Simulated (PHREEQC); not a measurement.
Part of a PHREEQC output (Pitzer model, pitzer.dat) (species under 1e-09 mol/kgw left out):

```
Initial solution 1.

-----------------------------Solution composition------------------------------

	Elements           Molality       Moles

	B                 3.960e-02   3.960e-02
	C(4)              5.700e-01   5.700e-01
	Na                1.160e+00   1.160e+00
	Si                1.100e-04   1.100e-04

----------------------------Description of solution----------------------------

                                       pH  =  11.028      Charge balance
                                       pe  =   4.000
    Specific Conductance (µS/cm,  25°C)  = 57171
                        Density (g/cm³)  =   1.05904
                               Volume (L)  =   1.00473
                        Activity of water  =   0.977
                 Ionic strength (mol/kgw)  =   1.709e+00
                       Mass of water (kg)  =   1.000e+00
                 Total alkalinity (eq/kg)  =   1.160e+00
                       Total CO2 (mol/kg)  =   5.700e-01
                       Temperature (°C)  =  25.00
                  Electrical balance (eq)  =  -3.481e-12
 Percent error, 100*(Cat-|An|)/(Cat+|An|)  =  -0.00
                               Iterations  =  19
                         Gamma iterations  =   4
                      Osmotic coefficient  =   0.71589
                         Density of water  =   0.99704
                                  Total H  = 1.111936e+02
                                  Total O  = 5.737630e+01

----------------------------Distribution of species----------------------------

                                                    MacInnes  MacInnes
                                MacInnes       Log       Log       Log    mole V
   Species          Molality    Activity  Molality  Activity     Gamma  cm³/mol

   OH-             1.589e-03   1.055e-03    -2.799    -2.977    -0.178     -1.04
   H2O             5.551e+01   9.774e-01     1.744    -0.010     0.000     18.07
B             3.960e-02
   B(OH)4-         3.926e-02   1.628e-02    -1.406    -1.788    -0.382     (0)
   B(OH)3          3.391e-04   2.707e-04    -3.470    -3.567    -0.098     39.23
   B3O3(OH)4-      2.744e-07   6.568e-08    -6.562    -7.183    -0.621     (0)
   B4O5(OH)4-2     1.920e-07   4.807e-09    -6.717    -8.318    -1.601     (0)
C(4)          5.700e-01
   CO3-2           5.488e-01   4.782e-02    -0.261    -1.320    -1.060      2.02
   HCO3-           2.116e-02   9.794e-03    -1.674    -2.009    -0.335     28.77
   CO2             1.693e-07   2.063e-07    -6.771    -6.686     0.086     34.43
Na            1.160e+00
   Na+             1.160e+00   5.875e-01     0.064    -0.231    -0.295      0.03
Si            1.100e-04
   H3SiO4-         9.972e-05   4.300e-05    -4.001    -4.367    -0.365     29.18
   H2SiO4-2        7.878e-06   3.120e-07    -5.104    -6.506    -1.402     (0)
   H4SiO4          2.398e-06   2.735e-06    -5.620    -5.563     0.057     52.08

------------------------------Saturation indices-------------------------------

  Phase               SI** log IAP   log K(298 K,   1 atm)

  Borax            -5.19      7.27   12.46  Na2(B4O5(OH)4):8H2O
  Boric_acid,s     -3.54     -3.57   -0.03  B(OH)3
  Chalcedony       -1.99     -5.54   -3.55  SiO2
  CO2(g)           -5.22     -6.69   -1.47  CO2
  H2O(g)           -1.51     -0.01    1.50  H2O
  NaB5O8:5H2O     -12.92     -7.02    5.89  NaB5O8:5H2O
  NaBO2:4H2O       -2.37      7.20    9.57  NaBO2:4H2O
  Nahcolite        -1.84    -12.58  -10.74  NaHCO3
  Natron           -1.06     -1.88   -0.82  Na2CO3:10H2O
  Quartz           -1.56     -5.54   -3.98  SiO2
  SiO2(a)          -2.88     -5.54   -2.66  SiO2
  Trona            -3.00    -14.38  -11.38  Na3H(CO3)2:2H2O

**For a gas, SI = log10(fugacity). Fugacity = pressure * phi / 1 atm.
  For ideal gases, phi = 1.
```

Task: What share of the Si does its main species hold, and what mean charge does dissolved Si carry?

Result: H3SiO4- holds 91 % of the Si; over all its species the charge per Si is -1.05.

This is a speciation only: nothing precipitates in the calculation. In brines, pH and single-ion activities rest on the MacInnes convention. Rows of some solids may be left out of the saturation table. The pe isn't typed and stays at its default of 4, so the indices of metals, sulfur and redox gases mean little.
